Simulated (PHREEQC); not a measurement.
PHREEQC input (ion-association model, wateq4f.dat):

```
SOLUTION 1
  temp 25
  units mol/kgw
  pH 7 charge
  S(6) 0.04975
  Al 0.0182
  Ni 0.00045
END
```

Output (species under 1e-08 mol/kgw left out):

```
Initial solution 1.

-----------------------------Solution composition------------------------------

	Elements           Molality       Moles

	Al                1.820e-02   1.820e-02
	Ni                4.500e-04   4.500e-04
	S(6)              4.975e-02   4.975e-02

----------------------------Description of solution----------------------------

                                       pH  =   1.643      Charge balance
                                       pe  =   4.000
                        Activity of water  =   0.999
                 Ionic strength (mol/kgw)  =   7.158e-02
                       Mass of water (kg)  =   1.000e+00
                 Total alkalinity (eq/kg)  =  -4.400e-02
                       Temperature (°C)  =  25.00
                  Electrical balance (eq)  =   3.747e-16
 Percent error, 100*(Cat-|An|)/(Cat+|An|)  =   0.00
                               Iterations  =  12
                                  Total H  = 1.110564e+02
                                  Total O  = 5.570522e+01

----------------------------Distribution of species----------------------------

                                               Log       Log       Log    mole V
   Species          Molality    Activity  Molality  Activity     Gamma  cm³/mol

   H+              2.710e-02   2.274e-02    -1.567    -1.643    -0.076      0.00
   H2O             5.551e+01   9.987e-01     1.744    -0.001     0.000     18.07
Al            1.820e-02
   AlSO4+          1.302e-02   1.040e-02    -1.885    -1.983    -0.098     (0)
   Al+3            2.620e-03   5.403e-04    -2.582    -3.267    -0.686     (0)
   Al(SO4)2-       2.506e-03   2.001e-03    -2.601    -2.699    -0.098     (0)
   AlHSO4+2        5.108e-05   2.096e-05    -4.292    -4.679    -0.387     (0)
   AlOH+2          5.527e-07   2.357e-07    -6.258    -6.628    -0.370     (0)
Ni            4.500e-04
   Ni+2            3.042e-04   1.248e-04    -3.517    -3.904    -0.387     (0)
   NiSO4           1.457e-04   1.481e-04    -3.837    -3.829     0.007     (0)
   Ni(SO4)2-2      1.180e-07   4.841e-08    -6.928    -7.315    -0.387     (0)
S(6)          4.975e-02
   HSO4-           1.685e-02   1.345e-02    -1.773    -1.871    -0.098     (0)
   SO4-2           1.467e-02   6.086e-03    -1.834    -2.216    -0.382     (0)
   AlSO4+          1.302e-02   1.040e-02    -1.885    -1.983    -0.098     (0)
   Al(SO4)2-       2.506e-03   2.001e-03    -2.601    -2.699    -0.098     (0)
   NiSO4           1.457e-04   1.481e-04    -3.837    -3.829     0.007     (0)
   AlHSO4+2        5.108e-05   2.096e-05    -4.292    -4.679    -0.387     (0)
   Ni(SO4)2-2      1.180e-07   4.841e-08    -6.928    -7.315    -0.387     (0)

------------------------------Saturation indices-------------------------------

  Phase               SI** log IAP   log K(298 K,   1 atm)

  Al(OH)3(a)       -9.14      1.66   10.80  Al(OH)3
  Basaluminite    -21.56      1.14   22.70  Al4(OH)10SO4
  Boehmite         -6.92      1.66    8.58  AlOOH
  Bunsenite       -13.07     -0.62   12.45  NiO
  Diaspore         -5.22      1.66    6.88  AlOOH
  Gibbsite         -6.45      1.66    8.11  Al(OH)3
  H2(g)           -11.29    -14.44   -3.15  H2
  H2O(g)           -1.51     -0.00    1.51  H2O
  Jurbanite        -0.61     -3.84   -3.23  AlOHSO4
  Morenosite       -3.76     -6.12   -2.36  NiSO4:7H2O
  Ni(OH)2         -11.42     -0.62   10.80  Ni(OH)2
  Ni4(OH)6SO4     -39.97     -7.97   32.00  Ni4(OH)6SO4
  O2(g)           -60.62    -63.51   -2.89  O2
  Retgersite       -4.08     -6.12   -2.04  NiSO4:6H2O

**For a gas, SI = log10(fugacity). Fugacity = pressure * phi / 1 atm.
  For ideal gases, phi = 1.
```

No solid was allowed to form. Species that the database lacks are ignored. Rows of some solids may be left out of the saturation table. The pe isn't typed and stays at its default of 4, so the indices of metals, sulfur and redox gases mean little.
